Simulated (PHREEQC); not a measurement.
Part of a PHREEQC output (ion-association model, phreeqc.dat) (species under 1e-09 mol/kgw left out):

```
Initial solution 1.

-----------------------------Solution composition------------------------------

	Elements           Molality       Moles

	F                 1.104e-01   1.104e-01
	N(-3)             2.540e-04   2.540e-04
	Si                3.200e-05   3.200e-05

----------------------------Description of solution----------------------------

                                       pH  =   2.026      Charge balance
                                       pe  =   4.000
    Specific Conductance (µS/cm,  25°C)  = 3764
                        Density (g/cm³)  =   0.99799
                               Volume (L)  =   1.00424
                        Activity of water  =   0.998
                 Ionic strength (mol/kgw)  =   1.061e-02
                       Mass of water (kg)  =   1.000e+00
                 Total alkalinity (eq/kg)  =  -1.101e-01
                       Temperature (°C)  =  25.00
                  Electrical balance (eq)  =  -5.364e-13
 Percent error, 100*(Cat-|An|)/(Cat+|An|)  =  -0.00
                               Iterations  =  16
                                  Total H  = 1.111234e+02
                                  Total O  = 5.550622e+01

----------------------------Distribution of species----------------------------

                                               Log       Log       Log    mole V
   Species          Molality    Activity  Molality  Activity     Gamma  cm³/mol

   H+              1.032e-02   9.409e-03    -1.986    -2.026    -0.040      0.00
   H2O             5.551e+01   9.980e-01     1.744    -0.001     0.000     18.07
F             1.104e-01
   HF              9.683e-02   9.707e-02    -1.014    -1.013     0.001     12.50
   F-              7.665e-03   6.879e-03    -2.116    -2.162    -0.047     -1.25
   HF2-            2.848e-03   2.562e-03    -2.545    -2.591    -0.046     22.13
   SiF6-2          3.200e-05   2.116e-05    -4.495    -4.675    -0.180     42.84
N(-3)         2.540e-04
   NH4+            2.540e-04   2.272e-04    -3.595    -3.644    -0.048     18.02
Si            3.200e-05
   SiF6-2          3.200e-05   2.116e-05    -4.495    -4.675    -0.180     42.84

------------------------------Saturation indices-------------------------------

  Phase               SI** log IAP   log K(298 K,   1 atm)

  Chalcedony      -10.22    -13.78   -3.55  SiO2
  H2(g)           -12.10    -15.20   -3.10  H2
  H2O(g)           -1.50     -0.00    1.50  H2O
  NH3(g)          -12.66    -10.86    1.80  NH3
  O2(g)           -59.08    -61.98   -2.89  O2
  Quartz           -9.80    -13.78   -3.98  SiO2
  SiO2(a)         -11.06    -13.78   -2.71  SiO2

**For a gas, SI = log10(fugacity). Fugacity = pressure * phi / 1 atm.
  For ideal gases, phi = 1.
```

### Question
What share of the F does its main species hold, and what mean charge does dissolved F carry?

### Answer
HF holds 88 % of the F; over all its species the charge per F is -0.10.

No solid was allowed to form. Species that the database lacks are ignored. SiF6-2 is the database's only silicon fluoride. Rows of some solids may be left out of the saturation table. The pe isn't typed and stays at its default of 4, so the indices of metals, sulfur and redox gases mean little. The printed conductance leaves out ions that have no diffusion coefficient in the database.
